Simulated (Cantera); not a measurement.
An adiabatic, constant-pressure homogeneous reactor starts with 5.49 % C₂H₄, 19.8 % O₂, 74.7 % N₂, at 1200 K and 101000 Pa.

Cantera simulation using GRI-Mech 3.0 (53 species, 325 reactions); the numbers are that mechanism's predictions, not measurements. GRI-Mech 3.0 was tuned for natural gas; its chemistry of ethylene as a main component is partial and can be far from experiment.

### Question
Predict: time of steepest temperature rise; temperature at 3.00 s; equilibrium temperature; x(O₂) at 3.00 s; x(CO) at 3.00 s; x(CO₂) at 3.00 s; x(O) at 3.00 s.

### Answer
* **time of steepest temperature rise**: 0.400 ms
* **temperature at 3.00 s**: 2634 K
* **equilibrium temperature**: 2634 K
* **x(O₂) at 3.00 s**: 0.0385 (gas-phase equilibrium 0.0385)
* **x(CO) at 3.00 s**: 0.0288 (gas-phase equilibrium 0.0288)
* **x(CO₂) at 3.00 s**: 0.0783 (gas-phase equilibrium 0.0783)
* **x(O) at 3.00 s**: 0.00532 (gas-phase equilibrium 0.00532)
